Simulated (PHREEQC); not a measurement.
Consider water at 65 °C with 63 mmol/kgw Na2SO4, 3 mmol/kgw H3BO3 and 8 mmol/kgw MgCl2. Closed to the air; pH follows from the charge balance.

The numbers come from PHREEQC with the Pitzer model, pitzer.dat.

### Question
Give the saturation index SI = log(IAP/K) of Kieserite (MgSO4:H2O), Halite (NaCl), before anything precipitates. Which could form?

### Answer
Kieserite -3.65; Halite -4.63. All of them are undersaturated. (pH 6.21.)

At this temperature some constants are extrapolated from 25 °C, and those without enthalpy data are left unchanged.
